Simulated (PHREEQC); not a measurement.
**Cooling-tower water (model solution)**

A made-up water analysis in mg/L, 25 °C, pH 6.92, pe 2.7:

```csv
constituent,mg/L
Na,2.27
K,48.7
Ca,181
Mg,36.6
Cl,326
S(6) as SO4,19.7
Alkalinity as HCO3,244
Mn(2),5.63
B,0.0215
Br,0.322
Fe(2),1.71
Ba,0.844
N(-3) as NH4,0.619
```

Valence states are taken as typed.

The numbers come from PHREEQC with the ion-association model, wateq4f.dat.

```yaml
ionic_strength: 0.0194 mol/kgw
charge_balance_error: 0.3 %
```

| species | molality | activity | log γ |
|---|---|---|---|
| Cl- | 0.00920 | 0.00800 | -0.061 |
| Ca+2 | 0.00435 | 0.00257 | -0.228 |
| HCO3- | 0.00379 | 0.00332 | -0.057 |
| Mg+2 | 0.00145 | 0.000867 | -0.223 |
| K+ | 0.00125 | 0.00108 | -0.061 |
| CO2 | 0.000895 | 0.000899 | 0.002 |
| SO4-2 | 0.000143 | 8.41e-5 | -0.232 |
| CaHCO3+ | 0.000124 | 0.000109 | -0.056 |
| Na+ | 9.86e-5 | 8.62e-5 | -0.059 |
| Mn+2 | 7.92e-5 | 4.74e-5 | -0.223 |
| CaSO4 | 4.30e-5 | 4.31e-5 | 0.002 |
| MgHCO3+ | 3.87e-5 | 3.37e-5 | -0.060 |
| NH4+ | 3.42e-5 | 2.98e-5 | -0.059 |
| Fe+2 | 2.42e-5 | 1.45e-5 | -0.223 |
| MgSO4 | 1.70e-5 | 1.71e-5 | 0.002 |
| MnHCO3+ | 1.60e-5 | 1.40e-5 | -0.058 |

Precipitation was switched off in this run. Saturation is exceeded, for instance for Rhodochrosite, Barite; the values hold only as long as no solid forms. Species that the database lacks are ignored.
